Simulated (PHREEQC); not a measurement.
PHREEQC input (ion-association model, phreeqc.dat):

```
SOLUTION 1
  temp 25
  units mmol/kgw
  pH 7 charge
  F 15
  C(4) 4.6
  Na 9.2
  Cl 2.9
  Li 2.9
END
```

Output (species under 1e-08 mol/kgw left out):

```
Initial solution 1.

-----------------------------Solution composition------------------------------

	Elements           Molality       Moles

	C(4)              4.600e-03   4.600e-03
	Cl                2.900e-03   2.900e-03
	F                 1.500e-02   1.500e-02
	Li                2.900e-03   2.900e-03
	Na                9.200e-03   9.200e-03

----------------------------Description of solution----------------------------

                                       pH  =   3.385      Charge balance
                                       pe  =   4.000
    Specific Conductance (µS/cm,  25°C)  = 1356
                        Density (g/cm³)  =   0.99762
                               Volume (L)  =   1.00322
                        Activity of water  =   0.999
                 Ionic strength (mol/kgw)  =   1.252e-02
                       Mass of water (kg)  =   1.000e+00
                 Total alkalinity (eq/kg)  =  -5.800e-03
                       Total CO2 (mol/kg)  =   4.600e-03
                       Temperature (°C)  =  25.00
                  Electrical balance (eq)  =  -2.269e-14
 Percent error, 100*(Cat-|An|)/(Cat+|An|)  =  -0.00
                               Iterations  =   7
                                  Total H  = 1.110182e+02
                                  Total O  = 5.551542e+01

----------------------------Distribution of species----------------------------

                                               Log       Log       Log    mole V
   Species          Molality    Activity  Molality  Activity     Gamma  cm³/mol

   H+              4.545e-04   4.117e-04    -3.342    -3.385    -0.043      0.00
   H2O             5.551e+01   9.994e-01     1.744    -0.000     0.000     18.07
C(4)          4.600e-03
   CO2             4.594e-03   4.607e-03    -2.338    -2.337     0.001     34.43
   HCO3-           5.550e-06   4.973e-06    -5.256    -5.303    -0.048     24.79
   (CO2)2          3.884e-07   3.896e-07    -6.411    -6.409     0.001     68.87
   NaHCO3          2.284e-08   2.291e-08    -7.641    -7.640     0.001      1.80
Cl            2.900e-03
   Cl-             2.900e-03   2.584e-03    -2.538    -2.588    -0.050     18.15
F             1.500e-02
   F-              9.423e-03   8.387e-03    -2.026    -2.076    -0.051     -1.24
   HF              5.164e-03   5.179e-03    -2.287    -2.286     0.001     12.50
   HF2-            1.868e-04   1.667e-04    -3.729    -3.778    -0.049     22.14
   NaF             3.942e-05   3.953e-05    -4.404    -4.403     0.001      7.26
Li            2.900e-03
   Li+             2.900e-03   2.604e-03    -2.538    -2.584    -0.047     -1.33
Na            9.200e-03
   Na+             9.161e-03   8.191e-03    -2.038    -2.087    -0.049     -1.36
   NaF             3.942e-05   3.953e-05    -4.404    -4.403     0.001      7.26
   NaHCO3          2.284e-08   2.291e-08    -7.641    -7.640     0.001      1.80

------------------------------Saturation indices-------------------------------

  Phase               SI** log IAP   log K(298 K,   1 atm)

  CO2(g)           -0.87     -2.34   -1.47  CO2
  H2(g)           -14.82    -17.92   -3.10  H2
  H2O(g)           -1.50     -0.00    1.50  H2O
  Halite           -6.24     -4.67    1.57  NaCl
  O2(g)           -53.65    -56.54   -2.89  O2

**For a gas, SI = log10(fugacity). Fugacity = pressure * phi / 1 atm.
  For ideal gases, phi = 1.
```

This is a speciation only: nothing precipitates in the calculation. Rows of some solids may be left out of the saturation table. The pe isn't typed and stays at its default of 4, so the indices of metals, sulfur and redox gases mean little.
